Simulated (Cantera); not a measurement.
What does this Cantera script print?

```python
import numpy as np
import cantera as ct

gas = ct.Solution("gri30.yaml")


def delay(T, t_max=10):
    gas.TPX = T, 170000, {'C2H4': 1, 'O2': 6.52, 'N2': 45.7}
    reactor = ct.IdealGasReactor(gas, clone=False)
    net = ct.ReactorNet([reactor])
    net.rtol, net.atol = 1e-8, 1e-16
    while net.time < t_max:
        t_old, T_old = net.time, reactor.T
        net.step()
        if reactor.T > T + 400:  # ignition: a rise of 400 K
            return t_old + (T + 400 - T_old) / (reactor.T - T_old) * (net.time - t_old)
    return np.nan


taus = []
for T in [1248, 1298, 1348, 1398, 1448, 1498, 1548, 1598]:
    taus.append(delay(T))
    print(f"T0 = {T:6g} K   tau = {taus[-1]:.4e} s")
```

It prints:

```
T0 =   1248 K   tau = 2.0722e-04 s
T0 =   1298 K   tau = 1.2518e-04 s
T0 =   1348 K   tau = 8.6349e-05 s
T0 =   1398 K   tau = 6.4082e-05 s
T0 =   1448 K   tau = 4.9867e-05 s
T0 =   1498 K   tau = 4.0167e-05 s
T0 =   1548 K   tau = 3.3284e-05 s
T0 =   1598 K   tau = 2.8385e-05 s
```

Detailed kinetics in Cantera: GRI-Mech 3.0 (53 species, 325 reactions). GRI-Mech 3.0 was tuned for natural gas; its chemistry of ethylene as a main component is partial and can be far from experiment. Where the delays flatten at high temperature, the 400 K rule measures the pace of heat release, not the induction time.
